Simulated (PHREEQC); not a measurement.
Part of a PHREEQC output (ion-association model, wateq4f.dat) (species under 1e-09 mol/kgw left out):

```
Initial solution 1.

-----------------------------Solution composition------------------------------

	Elements           Molality       Moles

	Ca                4.800e-04   4.800e-04
	Cl                5.300e-03   5.300e-03
	Na                2.110e-02   2.110e-02
	S(6)              8.380e-03   8.380e-03

----------------------------Description of solution----------------------------

                                       pH  =   7.145      Charge balance
                                       pe  =   4.000
                        Activity of water  =   0.999
                 Ionic strength (mol/kgw)  =   2.951e-02
                       Mass of water (kg)  =   1.000e+00
                 Total alkalinity (eq/kg)  =  -1.517e-19
                       Temperature (°C)  =  20.00
                  Electrical balance (eq)  =  -2.429e-17
 Percent error, 100*(Cat-|An|)/(Cat+|An|)  =  -0.00
                               Iterations  =   4
                                  Total H  = 1.110124e+02
                                  Total O  = 5.553974e+01

----------------------------Distribution of species----------------------------

                                               Log       Log       Log    mole V
   Species          Molality    Activity  Molality  Activity     Gamma  cm³/mol

   OH-             1.120e-07   9.476e-08    -6.951    -7.023    -0.073     (0)
   H+              8.177e-08   7.160e-08    -7.087    -7.145    -0.058      0.00
   H2O             5.551e+01   9.994e-01     1.744    -0.000     0.000     18.05
Ca            4.800e-04
   Ca+2            3.363e-04   1.821e-04    -3.473    -3.740    -0.266     (0)
   CaSO4           1.437e-04   1.447e-04    -3.842    -3.839     0.003     (0)
Cl            5.300e-03
   Cl-             5.300e-03   4.489e-03    -2.276    -2.348    -0.072     (0)
Na            2.110e-02
   Na+             2.068e-02   1.766e-02    -1.684    -1.753    -0.069     (0)
   NaSO4-          4.172e-04   3.578e-04    -3.380    -3.446    -0.067     (0)
S(6)          8.380e-03
   SO4-2           7.819e-03   4.176e-03    -2.107    -2.379    -0.272     (0)
   NaSO4-          4.172e-04   3.578e-04    -3.380    -3.446    -0.067     (0)
   CaSO4           1.437e-04   1.447e-04    -3.842    -3.839     0.003     (0)
   HSO4-           3.065e-08   2.613e-08    -7.514    -7.583    -0.069     (0)

------------------------------Saturation indices-------------------------------

  Phase               SI** log IAP   log K(293 K,   1 atm)

  Gypsum           -1.54     -6.12   -4.58  CaSO4:2H2O
  H2(g)           -22.29    -25.42   -3.13  H2
  H2O(g)           -1.64     -0.00    1.64  H2O
  Halite           -5.67     -4.10    1.57  NaCl
  Mirabilite       -4.54     -5.89   -1.35  Na2SO4:10H2O
  O2(g)           -40.33    -43.19   -2.85  O2
  Portlandite     -12.64     10.55   23.19  Ca(OH)2
  Thenardite       -5.71     -5.89   -0.17  Na2SO4

**For a gas, SI = log10(fugacity). Fugacity = pressure * phi / 1 atm.
  For ideal gases, phi = 1.
```

What share of the Ca does its main species hold, and what mean charge does dissolved Ca carry?

Ca+2 holds 70 % of the Ca; over all its species the charge per Ca is 1.40.

Precipitation was switched off in this run. Species that the database lacks are ignored. Rows of some solids may be left out of the saturation table. The pe isn't typed and stays at its default of 4, so the indices of metals, sulfur and redox gases mean little.
